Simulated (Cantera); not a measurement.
An adiabatic, constant-volume homogeneous reactor starts with C₂H₄ : O₂ : N₂ = 1 : 2.73 : 32.7 (molar parts), at 975 K and 2.96 atm. Integrator tolerance rtol = 1e-08.

Detailed kinetics in Cantera: GRI-Mech 3.0 (53 species, 325 reactions). GRI-Mech 3.0 was tuned for natural gas; its chemistry of ethylene as a main component is partial and can be far from experiment. Below about 1000 K GRI-Mech 3.0 lacks low-temperature oxidation paths.

Task: What does this change do: initial temperature 975 to 1350 K?

Result: 
```tsv
quantity	before	after
temperature at 0.600 s	975 K	2410 K
equilibrium temperature	2112 K	2410 K
x(C₂H₄) at 0.600 s	0.0274 (gas-phase equilibrium <1e-12)	<1e-12 (gas-phase equilibrium <1e-12)
x(O₂) at 0.600 s	0.0749 (gas-phase equilibrium 1.99e-5)	0.000695 (gas-phase equilibrium 0.000695)
x(NO₂) at 0.600 s	<1e-12 (gas-phase equilibrium 3.83e-9)	1.57e-7 (gas-phase equilibrium 1.57e-7)
x(HCO) at 0.600 s	<1e-12 (gas-phase equilibrium 1.56e-9)	5.22e-9 (gas-phase equilibrium 5.22e-9)
x(O) at 0.600 s	<1e-12 (gas-phase equilibrium 2.65e-6)	0.000104 (gas-phase equilibrium 0.000104)
time of steepest temperature rise	not reached	62.5 µs
```
